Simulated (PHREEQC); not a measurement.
0.055 mol of Pyrite (FeS2) reacts with 1 kg of water at 25 °C by the database's rate law, with log area 0.1 (m² per mol), exponents 0.67, 0.5 (O2) and -0.11 (H+). O2 is buffered at 0.21 atm. The system is closed to CO2. No other solid was allowed to form.

Model: ion-association model, phreeqc.dat, run in PHREEQC.

```
time (s)    pH  dissolved Fe (mol/kgw)  dissolved S (mol/kgw)
--------  ----  ----------------------  ---------------------
375000    4.56                 9.51e-6                1.90e-5
750000       ?                 1.79e-5                3.58e-5
1120000   4.15                 2.59e-5                5.17e-5
1500000      ?                 3.36e-5                6.72e-5
2250000   3.90                 4.85e-5                9.70e-5
2620000   3.84                 5.58e-5               0.000112
3000000   3.80                 6.30e-5               0.000126
3380000   3.75                 7.01e-5               0.000140
3750000   3.72                 7.71e-5               0.000154
4120000      ?                 8.41e-5               0.000168
4880000      ?                 9.79e-5               0.000196
5250000      ?                0.000105               0.000209
5620000      ?                0.000112               0.000223
6000000   3.56                0.000118               0.000237
```

Question: Some entries are withheld; supply them.

Answer: 
- 750000, pH: 4.30
- 1500000, pH: 4.04
- 4120000, pH: 3.69
- 4880000, pH: 3.63
- 5250000, pH: 3.61
- 5620000, pH: 3.58

Along this series the solution becomes supersaturated in solids that the run did not let form, among them Fe(OH)3(a).
